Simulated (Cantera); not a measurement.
**Reactions in the system Cl-H-N-Ti**

Cantera with NASA thermochemical tables; ideal gases at 1 bar, condensed phases pure. Values are per mole of reaction as written; species without (g) are pure solids or liquids, kept so even where they would boil at 1 bar.

N(g) + 3 NH₄Cl + 3 TiCl₂ → 4 NH₃(g) + 3 TiCl₃

```tsv
T (K)	ΔH° (kJ)	ΔS° (J/K)	ΔG° (kJ)	log10 K
300	-331.7	489.8	-478.6	83.33
423	-341.9	461.7	-537.2	66.34
473	-358.4	425.4	-559.6	61.80
523	-361.0	420.2	-580.7	58.00
573	-364.1	414.5	-601.6	54.84
623	-367.8	408.4	-622.2	52.17
673	-372.0	401.8	-642.5	49.86
723	-376.8	394.9	-662.4	47.85
773	-382.3	387.7	-681.9	46.08
```
